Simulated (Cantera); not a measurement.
## Reactions in the system Cl-H-N

Source: NASA polynomial tables (part measured, part estimated), evaluated in Cantera. Values are per mole of reaction as written; species without (g) are pure solids or liquids, kept so even where they would boil at 1 bar.

2 N(g) + 8 H(g) + Cl2(g) → 2 NH4Cl

```tsv
T (K)	ΔH° (kJ)	ΔS° (J/K)	ΔG° (kJ)	log10 K
350	-3321.6	-1267.2	-2878.1	429.52
450	-3325.3	-1276.7	-2750.8	319.30
550	-3323.3	-1271.3	-2624.1	249.21
650	-3327.4	-1278.2	-2496.6	200.62
750	-3329.3	-1280.9	-2368.6	164.96
```

NH4Cl → 4 H(g) + Cl(g) + N(g)

```json
[
 {"T (K)": "350", "ΔH° (kJ)": "1782.3", "ΔS° (J/K)": "688.0", "ΔG° (kJ)": "1541.5", "log10 K": "-230.06"},
 {"T (K)": "450", "ΔH° (kJ)": "1784.7", "ΔS° (J/K)": "694.0", "ΔG° (kJ)": "1472.4", "log10 K": "-170.91"},
 {"T (K)": "550", "ΔH° (kJ)": "1784.1", "ΔS° (J/K)": "692.2", "ΔG° (kJ)": "1403.4", "log10 K": "-133.28"},
 {"T (K)": "650", "ΔH° (kJ)": "1786.6", "ΔS° (J/K)": "696.4", "ΔG° (kJ)": "1334.0", "log10 K": "-107.20"},
 {"T (K)": "750", "ΔH° (kJ)": "1788.0", "ΔS° (J/K)": "698.4", "ΔG° (kJ)": "1264.2", "log10 K": "-88.05"}
]
```

N(g) + 4 HCl(g) → 3 Cl(g) + NH4Cl

```tsv
T (K)	ΔH° (kJ)	ΔS° (J/K)	ΔG° (kJ)	log10 K
350	-53.1	-307.3	54.5	-8.13
450	-49.8	-299.1	84.8	-9.84
550	-43.6	-285.9	113.7	-10.80
650	-40.5	-280.8	142.0	-11.41
750	-36.5	-275.0	169.8	-11.83
```
